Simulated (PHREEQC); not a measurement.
Part of a PHREEQC output (ion-association model, phreeqc.dat) (species under 1e-09 mol/kgw left out):

```
Initial solution 1.

-----------------------------Solution composition------------------------------

	Elements           Molality       Moles

	F                 3.160e-02   3.160e-02
	K                 1.500e-03   1.500e-03
	Li                8.900e-03   8.900e-03
	N(-3)             2.400e-03   2.400e-03
	Si                1.200e-03   1.200e-03

----------------------------Description of solution----------------------------

                                       pH  =   3.229      Charge balance
                                       pe  =   4.000
    Specific Conductance (µS/cm,  49°C)  = 2110
                        Density (g/cm³)  =   0.98902
                               Volume (L)  =   1.01192
                        Activity of water  =   0.999
                 Ionic strength (mol/kgw)  =   1.466e-02
                       Mass of water (kg)  =   1.000e+00
                 Total alkalinity (eq/kg)  =  -1.880e-02
                       Temperature (°C)  =  49.00
                  Electrical balance (eq)  =  -1.574e-16
 Percent error, 100*(Cat-|An|)/(Cat+|An|)  =  -0.00
                               Iterations  =   8
                                  Total H  = 1.110360e+02
                                  Total O  = 5.550622e+01

----------------------------Distribution of species----------------------------

                                               Log       Log       Log    mole V
   Species          Molality    Activity  Molality  Activity     Gamma  cm³/mol

   H+              6.588e-04   5.907e-04    -3.181    -3.229    -0.047      0.00
   H2O             5.551e+01   9.993e-01     1.744    -0.000     0.000     18.23
F             3.160e-02
   HF              1.276e-02   1.281e-02    -1.894    -1.893     0.001     13.31
   F-              1.048e-02   9.199e-03    -1.980    -2.036    -0.057     -1.38
   SiF6-2          1.200e-03   7.313e-04    -2.921    -3.136    -0.215     43.53
   HF2-            5.789e-04   5.097e-04    -3.237    -3.293    -0.055     22.72
K             1.500e-03
   K+              1.500e-03   1.317e-03    -2.824    -2.880    -0.056      9.66
Li            8.900e-03
   Li+             8.900e-03   7.895e-03    -2.051    -2.103    -0.052     -1.87
N(-3)         2.400e-03
   NH4+            2.400e-03   2.097e-03    -2.620    -2.678    -0.059     18.38
   NH3             9.631e-09   9.663e-09    -8.016    -8.015     0.001     24.87
Si            1.200e-03
   SiF6-2          1.200e-03   7.313e-04    -2.921    -3.136    -0.215     43.53
   H4SiO4          5.029e-08   5.046e-08    -7.299    -7.297     0.001     50.55

------------------------------Saturation indices-------------------------------

  Phase               SI** log IAP   log K(322 K,   1 atm)

  Chalcedony       -4.00     -7.30   -3.29  SiO2
  H2(g)           -14.57    -17.70   -3.14  H2
  H2O(g)           -0.94     -0.00    0.94  H2O
  NH3(g)           -9.36     -8.01    1.34  NH3
  O2(g)           -46.78    -49.81   -3.03  O2
  Quartz           -3.64     -7.30   -3.65  SiO2
  SiO2(a)          -4.77     -7.30   -2.53  SiO2

**For a gas, SI = log10(fugacity). Fugacity = pressure * phi / 1 atm.
  For ideal gases, phi = 1.
```

What share of the F does its main species hold, and what mean charge does dissolved F carry?

HF holds 40 % of the F; over all its species the charge per F is -0.43.

No solid was allowed to form. Constants without temperature data keep their 25 °C values here. SiF6-2 is the database's only silicon fluoride. Rows of some solids may be left out of the saturation table. The pe isn't typed and stays at its default of 4, so the indices of metals, sulfur and redox gases mean little. The printed conductance leaves out ions that have no diffusion coefficient in the database. Solids whose constants lack an enthalpy keep their 25 °C log K in the table.
